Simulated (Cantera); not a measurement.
What does this Cantera script print?

```python
import numpy as np
import cantera as ct

gas = ct.Solution("gri30.yaml")
gas.TPX = 675, 370000, {'C2H6': 1, 'O2': 3.5, 'N2': 13.2}
flame = ct.FreeFlame(gas, width=0.016)
flame.set_refine_criteria(ratio=3, slope=0.08, curve=0.16)
flame.transport_model = "mixture-averaged"
flame.solve(loglevel=0, auto=True)
z, T = flame.grid, flame.T
thick = (T[-1] - T[0]) / np.gradient(T, z).max()
show = ['C2H6', 'O2', 'H2', 'HO2', 'H2O2', 'CH2']
print(f"laminar burning velocity  {flame.velocity[0] * 100:.3f} cm/s")
print(f"burnt temperature         {T[-1]:.1f} K")
print(f"thermal thickness         {thick * 1e3:.4f} mm")
print(f"grid points               {len(z)}")
z0 = z[flame.heat_release_rate.argmax()]
print(f"{'z/mm':>9s}{'T/K':>9s}{'u/(m/s)':>9s}" + "".join(f"{s:>11s}" for s in show))
rows = []
for k in (-3, -2, -1.5, -1, -0.5, -0.25, 0, 0.25, 0.5, 1, 2, 4, 8):
    zz = z0 + k * thick
    rows.append([k * thick, np.interp(zz, z, T), np.interp(zz, z, flame.velocity),
                 *(np.interp(zz, z, flame.X[gas.species_index(s)]) for s in show)])
    print(f"{rows[-1][0] * 1e3:9.3f}{rows[-1][1]:9.1f}{rows[-1][2]:9.3f}" + "".join(f"{x:11.3e}" for x in rows[-1][3:]))
```

It prints:

```
laminar burning velocity  134.179 cm/s
burnt temperature         2487.4 K
thermal thickness         0.0914 mm
grid points               148
     z/mm      T/K  u/(m/s)       C2H6         O2         H2        HO2       H2O2        CH2
   -0.274    675.2    1.344  5.644e-02  1.975e-01  1.044e-03  3.143e-07  1.384e-07  5.487e-22
   -0.183    677.2    1.350  5.632e-02  1.970e-01  2.852e-03  3.386e-06  1.496e-06  4.640e-19
   -0.137    684.5    1.368  5.607e-02  1.958e-01  4.952e-03  1.514e-05  6.599e-06  6.132e-17
   -0.091    732.5    1.474  5.467e-02  1.905e-01  8.932e-03  9.981e-05  3.958e-05  2.587e-13
   -0.046   1060.8    2.183  4.029e-02  1.574e-01  1.571e-02  5.540e-04  1.753e-04  5.366e-08
   -0.023   1463.1    3.077  1.745e-02  1.156e-01  1.935e-02  5.005e-04  8.200e-05  6.673e-06
    0.000   1865.1    3.991  1.112e-03  6.767e-02  1.932e-02  1.996e-04  3.338e-06  7.390e-05
    0.023   2047.5    4.385  3.540e-06  3.961e-02  1.472e-02  3.632e-05  8.152e-07  2.861e-05
    0.046   2113.6    4.506  2.291e-09  2.883e-02  1.217e-02  1.781e-05  5.930e-07  1.942e-06
    0.091   2191.1    4.637  3.694e-14  2.215e-02  1.121e-02  1.189e-05  4.757e-07  7.704e-09
    0.183   2281.0    4.797  1.467e-19  1.792e-02  1.003e-02  7.719e-06  3.641e-07  1.836e-12
    0.366   2368.3    4.954  4.922e-27  1.435e-02  8.101e-03  4.796e-06  2.794e-07  2.259e-15
    0.731   2435.1    5.071  1.453e-28  1.137e-02  6.399e-03  3.192e-06  2.279e-07  9.410e-16
```

Cantera simulation using GRI-Mech 3.0 (53 species, 325 reactions); the numbers are that mechanism's predictions, not measurements. Burning velocities carry a grid error of a few per cent, more on coarse grids.
